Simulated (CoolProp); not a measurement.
A single-stage vapour-compression cycle with the fluid: evaporating at 215.15 K (dew point), condensing at 258.15 K (bubble point), superheat 10 K, subcooling 5 K, compressor efficiency 0.6, no pressure losses. The same conditions are run with several fluids, on thermodynamics alone (safety and materials aside).

Values from CoolProp's reference Helmholtz-energy equation of state of each fluid (C2F6 (R116): Lemmon 2006; C3F8 (R218): Lemmon 2006; CH3F (R41): Lemmon 2006; CHF3 (R23): Penoncello 2003; ethane: Bücker 2006; isobutane: Bücker 2006).

```
fluid        cooling COP  pressure ratio  discharge temperature (K)  refrigerating effect (kJ/kg)  volumetric capacity (kJ/m³)
-----------  -----------  --------------  -------------------------  ----------------------------  ---------------------------
C2F6 (R116)         2.29            4.57                      281.4                          73.6                         1560
C3F8 (R218)         2.48            7.12                      275.5                          82.3                          292
CH3F (R41)          2.40            4.80                      372.1                           386                         2080
CHF3 (R23)          2.37            4.77                      335.4                           173                         2390
ethane              2.41            3.98                      322.5                           354                         2520
isobutane           2.66            8.49                      309.6                           336                          110
```
